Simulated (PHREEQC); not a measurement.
PHREEQC input (ion-association model, wateq4f.dat):

```
SOLUTION 1
  temp 20
  units mol/kgw
  pH 7 charge
  Br 0.0162
  Zn 0.0081
  Cl 0.0046
  Pb 0.0023
END
```

Output (species under 1e-10 mol/kgw left out):

```
Initial solution 1.

-----------------------------Solution composition------------------------------

	Elements           Molality       Moles

	Br                1.620e-02   1.620e-02
	Cl                4.600e-03   4.600e-03
	Pb                2.300e-03   2.300e-03
	Zn                8.100e-03   8.100e-03

----------------------------Description of solution----------------------------

                                       pH  =   5.341      Charge balance
                                       pe  =   4.000
                        Activity of water  =   0.999
                 Ionic strength (mol/kgw)  =   2.949e-02
                       Mass of water (kg)  =   1.000e+00
                 Total alkalinity (eq/kg)  =   7.122e-13
                       Temperature (°C)  =  20.00
                  Electrical balance (eq)  =   3.998e-11
 Percent error, 100*(Cat-|An|)/(Cat+|An|)  =   0.00
                               Iterations  =   6
                                  Total H  = 1.110124e+02
                                  Total O  = 5.550622e+01

----------------------------Distribution of species----------------------------

                                               Log       Log       Log    mole V
   Species          Molality    Activity  Molality  Activity     Gamma  cm³/mol

   H+              5.204e-06   4.557e-06    -5.284    -5.341    -0.058      0.00
   OH-             1.760e-09   1.489e-09    -8.755    -8.827    -0.073     (0)
   H2O             5.551e+01   9.995e-01     1.744    -0.000     0.000     18.05
Br            1.620e-02
   Br-             1.551e-02   1.321e-02    -1.809    -1.879    -0.070     (0)
   PbBr+           6.653e-04   5.667e-04    -3.177    -3.247    -0.070     (0)
   ZnBr+           1.803e-05   1.536e-05    -4.744    -4.814    -0.070     (0)
   PbBr2           3.779e-06   3.805e-06    -5.423    -5.420     0.003     (0)
   ZnBr2           8.024e-08   8.079e-08    -7.096    -7.093     0.003     (0)
Cl            4.600e-03
   Cl-             4.434e-03   3.755e-03    -2.353    -2.425    -0.072     (0)
   PbCl+           1.225e-04   1.043e-04    -3.912    -3.982    -0.070     (0)
   ZnCl+           4.204e-05   3.571e-05    -4.376    -4.447    -0.071     (0)
   PbCl2           6.781e-07   6.828e-07    -6.169    -6.166     0.003     (0)
   ZnCl2           1.366e-07   1.376e-07    -6.864    -6.861     0.003     (0)
   ZnOHCl          1.198e-07   1.206e-07    -6.922    -6.919     0.003     (0)
   PbCl3-          2.317e-09   1.974e-09    -8.635    -8.705    -0.070     (0)
   ZnCl3-          6.620e-10   5.623e-10    -9.179    -9.250    -0.071     (0)
Pb            2.300e-03
   Pb+2            1.503e-03   7.915e-04    -2.823    -3.102    -0.279     (0)
   PbBr+           6.653e-04   5.667e-04    -3.177    -3.247    -0.070     (0)
   PbCl+           1.225e-04   1.043e-04    -3.912    -3.982    -0.070     (0)
   PbOH+           3.974e-06   3.385e-06    -5.401    -5.470    -0.070     (0)
   PbBr2           3.779e-06   3.805e-06    -5.423    -5.420     0.003     (0)
   PbCl2           6.781e-07   6.828e-07    -6.169    -6.166     0.003     (0)
   Pb2OH+3         2.540e-07   5.998e-08    -6.595    -7.222    -0.627     (0)
   PbCl3-          2.317e-09   1.974e-09    -8.635    -8.705    -0.070     (0)
   Pb(OH)2         2.869e-10   2.888e-10    -9.542    -9.539     0.003     (0)
Zn            8.100e-03
   Zn+2            8.039e-03   4.421e-03    -2.095    -2.355    -0.260     (0)
   ZnCl+           4.204e-05   3.571e-05    -4.376    -4.447    -0.071     (0)
   ZnBr+           1.803e-05   1.536e-05    -4.744    -4.814    -0.070     (0)
   ZnOH+           8.486e-07   7.229e-07    -6.071    -6.141    -0.070     (0)
   ZnCl2           1.366e-07   1.376e-07    -6.864    -6.861     0.003     (0)
   ZnOHCl          1.198e-07   1.206e-07    -6.922    -6.919     0.003     (0)
   ZnBr2           8.024e-08   8.079e-08    -7.096    -7.093     0.003     (0)
   Zn(OH)2         2.659e-09   2.677e-09    -8.575    -8.572     0.003     (0)
   ZnCl3-          6.620e-10   5.623e-10    -9.179    -9.250    -0.071     (0)

------------------------------Saturation indices-------------------------------

  Phase               SI** log IAP   log K(293 K,   1 atm)

  Cotunnite        -3.11     -7.95   -4.84  PbCl2
  H2(g)           -18.68    -21.81   -3.13  H2
  H2O(g)           -1.64     -0.00    1.64  H2O
  Litharge         -5.34      7.58   12.92  PbO
  Massicot         -5.54      7.58   13.12  PbO
  Minium          -33.55     41.43   74.97  Pb3O4
  O2(g)           -47.55    -50.40   -2.85  O2
  Pb(OH)2          -0.74      7.58    8.32  Pb(OH)2
  Pb2O(OH)2       -11.04     15.16   26.20  PbO:Pb(OH)2
  Pb2O3           -27.20     33.84   61.04  Pb2O3
  PbMetal         -15.37    -11.10    4.26  Pb
  PbO:0.3H2O       -5.40      7.58   12.98  PbO:0.33H2O
  Plattnerite     -23.92     26.26   50.18  PbO2
  Zincite(c)       -3.09      8.33   11.41  ZnO
  Zn(OH)2-a        -4.12      8.33   12.45  Zn(OH)2
  Zn(OH)2-b        -3.42      8.33   11.75  Zn(OH)2
  Zn(OH)2-c        -3.87      8.33   12.20  Zn(OH)2
  Zn(OH)2-e        -3.17      8.33   11.50  Zn(OH)2
  Zn(OH)2-g        -3.38      8.33   11.71  Zn(OH)2
  Zn2(OH)3Cl       -6.31      8.89   15.20  Zn2(OH)3Cl
  Zn5(OH)8Cl2     -12.39     26.11   38.50  Zn5(OH)8Cl2
  ZnBr2:2H2O      -11.42     -6.11    5.30  ZnBr2:2H2O
  ZnCl2           -14.45     -7.21    7.25  ZnCl2
  ZnMetal         -36.57    -10.35   26.22  Zn
  ZnO(a)           -2.98      8.33   11.31  ZnO

**For a gas, SI = log10(fugacity). Fugacity = pressure * phi / 1 atm.
  For ideal gases, phi = 1.
```

Precipitation was switched off in this run. Complexes and solids missing from the database can't appear. Rows of some solids may be left out of the saturation table. The pe isn't typed and stays at its default of 4, so the indices of metals, sulfur and redox gases mean little.
